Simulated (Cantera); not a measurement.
Cantera with NASA thermochemical tables; ideal gases at 1 bar, condensed phases pure. Values are per mole of reaction as written; species without (g) are pure solids or liquids, kept so even where they would boil at 1 bar.

SF6(g) + Mg → MgS + 6 F(g)

```tsv
T (K)	ΔH° (kJ)	ΔS° (J/K)	ΔG° (kJ)	log10 K	condensed phases
300	[?]	[?]	[?]	[?]	Mg(s), MgS(s)
375	1355.1	690.7	1096.1	-152.67	Mg(s), MgS(s)
475	[?]	[?]	[?]	[?]	Mg(s), MgS(s)
575	1361.1	703.9	956.3	-86.87	Mg(s), MgS(s)
675	1362.5	706.2	885.8	-68.55	Mg(s), MgS(s)
775	[?]	[?]	[?]	[?]	Mg(s), MgS(s)
875	1363.7	707.8	744.3	-44.43	Mg(s), MgS(s)
975	[?]	[?]	[?]	[?]	Mg(l), MgS(s)
1075	1354.7	698.1	604.2	-29.36	Mg(l), MgS(s)
```

Complete the blanks.


- 300, ΔH° (kJ): 1351.2
- 300, ΔS° (J/K): 679.1
- 300, ΔG° (kJ): 1147.5
- 300, log10 K: -199.79
- 475, ΔH° (kJ): 1358.7
- 475, ΔS° (J/K): 699.4
- 475, ΔG° (kJ): 1026.5
- 475, log10 K: -112.88
- 775, ΔH° (kJ): 1363.3
- 775, ΔS° (J/K): 707.4
- 775, ΔG° (kJ): 815.1
- 775, log10 K: -54.94
- 975, ΔH° (kJ): 1355.2
- 975, ΔS° (J/K): 698.6
- 975, ΔG° (kJ): 674.0
- 975, log10 K: -36.11
